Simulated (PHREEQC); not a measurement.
PHREEQC input (ion-association model, wateq4f.dat):

```
SOLUTION 1
  temp 50
  units mol/kgw
  pH 7 charge
  F 0.600192
  N(-3) 0.3
  Si 3.2e-05
END
```

Output (species under 1e-10 mol/kgw left out):

```
Initial solution 1.

-----------------------------Solution composition------------------------------

	Elements           Molality       Moles

	F                 6.002e-01   6.002e-01
	N(-3)             3.000e-01   3.000e-01
	Si                3.200e-05   3.200e-05

----------------------------Description of solution----------------------------

                                       pH  =   3.290      Charge balance
                                       pe  =   4.000
                        Activity of water  =   0.987
                 Ionic strength (mol/kgw)  =   3.007e-01
                       Mass of water (kg)  =   1.000e+00
                 Total alkalinity (eq/kg)  =  -3.002e-01
                       Temperature (°C)  =  50.00
                  Electrical balance (eq)  =  -8.053e-16
 Percent error, 100*(Cat-|An|)/(Cat+|An|)  =  -0.00
                               Iterations  =  18
                                  Total H  = 1.125125e+02
                                  Total O  = 5.550622e+01

----------------------------Distribution of species----------------------------

                                               Log       Log       Log    mole V
   Species          Molality    Activity  Molality  Activity     Gamma  cm³/mol

   H+              6.628e-04   5.134e-04    -3.179    -3.290    -0.111      0.00
   OH-             1.541e-10   1.020e-10    -9.812    -9.991    -0.179     (0)
   H2O             5.551e+01   9.871e-01     1.744    -0.006     0.000     18.23
F             6.002e-01
   F-              1.825e-01   1.209e-01    -0.739    -0.918    -0.179     (0)
   HF              1.392e-01   1.492e-01    -0.856    -0.826     0.030     (0)
   HF2-            1.181e-01   7.821e-02    -0.928    -1.107    -0.179     (0)
   H2F2            2.107e-02   2.258e-02    -1.676    -1.646     0.030     (0)
   SiF6-2          3.200e-05   7.797e-06    -4.495    -5.108    -0.613     (0)
N(-3)         3.000e-01
   NH4+            3.000e-01   2.168e-01    -0.523    -0.664    -0.141     (0)
   NH3             1.221e-06   1.221e-06    -5.913    -5.913     0.000     (0)
Si            3.200e-05
   SiF6-2          3.200e-05   7.797e-06    -4.495    -5.108    -0.613     (0)

------------------------------Saturation indices-------------------------------

  Phase               SI** log IAP   log K(323 K,   1 atm)

  Chalcedony      -12.43    -15.71   -3.28  SiO2
  Cristobalite    -12.44    -15.71   -3.28  SiO2
  H2(g)           -14.58    -17.83   -3.25  H2
  H2O(g)           -0.92     -0.01    0.91  H2O
  NH3(g)           -7.22     -5.91    1.31  NH3
  O2(g)           -46.26    -49.29   -3.03  O2
  Quartz          -12.07    -15.71   -3.64  SiO2
  Silicagel       -12.95    -15.71   -2.77  SiO2
  SiO2(a)         -13.19    -15.71   -2.52  SiO2

**For a gas, SI = log10(fugacity). Fugacity = pressure * phi / 1 atm.
  For ideal gases, phi = 1.
```

Precipitation was switched off in this run. Species that the database lacks are ignored. wateq4f.dat counts part of the HF as a dimer, H2F2, which phreeqc.dat doesn't know; its constant is uncertain. Constants without temperature data keep their 25 °C values here. SiF6-2 is the database's only silicon fluoride. Rows of some solids may be left out of the saturation table. The pe isn't typed and stays at its default of 4, so the indices of metals, sulfur and redox gases mean little. Solids whose constants lack an enthalpy keep their 25 °C log K in the table.
